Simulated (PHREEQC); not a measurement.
Synthetic water in mmol/kgw, 20 °C, pH 6.18, pe -1.8:

```tsv
constituent	mmol/kgw
Na	0.122
K	0.0167
Ca	0.145
Mg	0.0258
Cl	0.133
S(6)	0.11
Alkalinity (meq/kgw)	0.134
N(-3)	0.000245
Ba	0.00108
Mn(2)	0.000576
```

Na is adjusted to close the charge balance.
Valence states are taken as typed.

Equilibrium calculation in PHREEQC: ion-association model, wateq4f.dat.

```csv
quantity,before,after
CaSO4 (mol/kgw),2.27e-6,8.01e-6
MgSO4 (mol/kgw),4.37e-7,1.54e-6
CaHCO3+ (mol/kgw),1.99e-7,7.45e-7
SI of Barite (BaSO4),-0.01,+0.53
SI of Rhodochrosite (MnCO3),-3.27,-2.71
```

Task: Which change was made?
(A) N(-3) from 0.000245 to 0.000122 mmol/kgw
(B) temperature from 20 to 35 °C at the same typed pH
(C) all concentrations times 2 at the same typed pH
(D) pH from 6.18 to 7.18 at the same alkalinity

Result: C, all concentrations times 2 at the same typed pH

No solid was allowed to form. Some of these states are supersaturated (in Barite, for instance).
